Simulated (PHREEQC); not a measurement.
Part of a PHREEQC output (ion-association model, phreeqc.dat) (species under 1e-09 mol/kgw left out):

```
Initial solution 1.

-----------------------------Solution composition------------------------------

	Elements           Molality       Moles

	C(4)              5.500e-06   5.500e-06
	K                 2.940e-03   2.940e-03
	Na                4.200e-02   4.200e-02
	P                 9.800e-04   9.800e-04

----------------------------Description of solution----------------------------

                                       pH  =  10.936      Charge balance
                                       pe  =   4.000
    Specific Conductance (µS/cm,  90°C)  = 26413
                        Density (g/cm³)  =   0.96729
                               Volume (L)  =   1.03578
                        Activity of water  =   0.998
                 Ionic strength (mol/kgw)  =   4.637e-02
                       Mass of water (kg)  =   1.000e+00
                 Total alkalinity (eq/kg)  =   4.396e-02
                       Total CO2 (mol/kg)  =   5.500e-06
                       Temperature (°C)  =  90.00
                  Electrical balance (eq)  =  -3.903e-18
 Percent error, 100*(Cat-|An|)/(Cat+|An|)  =  -0.00
                               Iterations  =  11
                                  Total H  = 1.110559e+02
                                  Total O  = 5.555287e+01

----------------------------Distribution of species----------------------------

                                               Log       Log       Log    mole V
   Species          Molality    Activity  Molality  Activity     Gamma  cm³/mol

   OH-             4.271e-02   3.391e-02    -1.369    -1.470    -0.100     -4.83
   H2O             5.551e+01   9.985e-01     1.744    -0.001     0.000     18.66
C(4)          5.500e-06
   NaCO3-          4.526e-06   3.633e-06    -5.344    -5.440    -0.096     -1.20
   CO3-2           8.967e-07   3.904e-07    -6.047    -6.408    -0.361    -10.15
   HCO3-           7.604e-08   6.177e-08    -7.119    -7.209    -0.090     25.57
K             2.940e-03
   K+              2.938e-03   2.336e-03    -2.532    -2.631    -0.100     10.25
   KHPO4-          1.677e-06   1.362e-06    -5.775    -5.866    -0.090     35.27
Na            4.200e-02
   Na+             4.197e-02   3.386e-02    -1.377    -1.470    -0.093      0.48
   NaHPO4-         2.431e-05   1.975e-05    -4.614    -4.704    -0.090     37.99
   NaCO3-          4.526e-06   3.633e-06    -5.344    -5.440    -0.096     -1.20
O(0)          4.386e-09
   O2              2.193e-09   2.217e-09    -8.659    -8.654     0.005     33.54
P             9.800e-04
   HPO4-2          6.994e-04   2.991e-04    -3.155    -3.524    -0.369      2.77
   PO4-3           2.545e-04   3.378e-05    -3.594    -4.471    -0.877    -30.33
   NaHPO4-         2.431e-05   1.975e-05    -4.614    -4.704    -0.090     37.99
   KHPO4-          1.677e-06   1.362e-06    -5.775    -5.866    -0.090     35.27
   H2PO4-          5.099e-08   4.142e-08    -7.293    -7.383    -0.090     31.23

------------------------------Saturation indices-------------------------------

  Phase               SI** log IAP   log K(363 K,   1 atm)

  CO2(g)           -9.82    -11.77   -1.94  CO2
  H2(g)           -30.14    -33.25   -3.12  H2
  H2O(g)           -0.16     -0.00    0.16  H2O
  O2(g)            -5.54     -8.65   -3.11  O2

**For a gas, SI = log10(fugacity). Fugacity = pressure * phi / 1 atm.
  For ideal gases, phi = 1.
```

### Question
What share of the C does its main species hold, and what mean charge does dissolved C carry?

### Answer
NaCO3- holds 82 % of the C; over all its species the charge per C is -1.16.

Precipitation was switched off in this run. Away from 25 °C the constants follow the database's enthalpies or fits; those with neither stay at their 25 °C values. Rows of some solids may be left out of the saturation table. The pe isn't typed and stays at its default of 4, so the indices of metals, sulfur and redox gases mean little. Solids whose constants lack an enthalpy keep their 25 °C log K in the table.
